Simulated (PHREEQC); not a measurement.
Consider water at 25 °C with 0.0015 mol/kgw HF, 0.031 mol/kgw NH4F and 0.00018 mol/kgw (NH4)2SiF6. Closed to the air; pH follows from the charge balance.

Computed with PHREEQC (ion-association model, phreeqc.dat).

Task: Give the saturation index SI = log(IAP/K) of Chalcedony (SiO2), SiO2(a) (SiO2), Quartz (SiO2), before anything precipitates. Which could form?

Result: Chalcedony -3.26; SiO2(a) -4.10; Quartz -2.83. All of them are undersaturated. (pH 4.47.)

SiF6-2 is the database's only silicon fluoride.
